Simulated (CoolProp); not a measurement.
A single-stage vapour-compression cycle with the fluid: evaporating at 205.15 K (dew point), condensing at 265.15 K (bubble point), superheat 2 K, subcooling 0 K, compressor efficiency 0.65, no pressure losses. The same conditions are run with several fluids, on thermodynamics alone (safety and materials aside).

The numbers come from the reference Helmholtz-energy equation of state of each fluid (R13: Platzer 1990; R125: Lemmon 2005; fluoroethane (R161): Wu 2012; R1123: Akasaka 2020; ethylene: Smukala 2000; hydrogen chloride: Thol 2018) in CoolProp. The equations of Platzer and Polt are older, rougher fits.

**Question.** Rank R13, R125, fluoroethane (R161), R1123, ethylene, hydrogen chloride by cooling COP, highest first.

**Answer.** fluoroethane (R161) (1.75), R1123 (1.65), R125 (1.62), hydrogen chloride (1.57), R13 (1.48), ethylene (1.34)

```
fluid                pressure ratio  discharge temperature (K)  refrigerating effect (kJ/kg)  volumetric capacity (kJ/m³)
-------------------  --------------  -------------------------  ----------------------------  ---------------------------
R13                            8.12                      314.8                          82.8                         1060
R125                           15.2                      305.9                           107                          259
fluoroethane (R161)            16.9                      370.1                           339                          188
R1123                          12.1                      331.5                           151                          522
ethylene                       6.08                      347.6                           245                         2490
hydrogen chloride              8.58                      464.3                           320                         1740
```
